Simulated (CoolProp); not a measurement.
The fluid at 293.15 K and 0.131 MPa (gas) is heated at constant pressure to 323.4 K. The same conditions are run with several fluids, on thermodynamics alone (safety and materials aside).

The numbers come from the reference Helmholtz-energy equation of state of each fluid (trans-2-butene: Lemmon 2005; R410A: Lemmon 2003; CHF3 (R23): Penoncello 2003; R152A: Outcalt 1996) in CoolProp. Blends and air are pseudo-pure fits.

Question: Rank trans-2-butene, R410A, CHF3 (R23), R152A by heat (kJ/kg), highest first.

Answer: trans-2-butene (50.0), R152A (32.6), R410A (25.4), CHF3 (R23) (22.8)

```
fluid           final density (kg/m³)
--------------  ---------------------
trans-2-butene                   2.82
R410A                            3.58
CHF3 (R23)                       3.44
R152A                            3.29
```
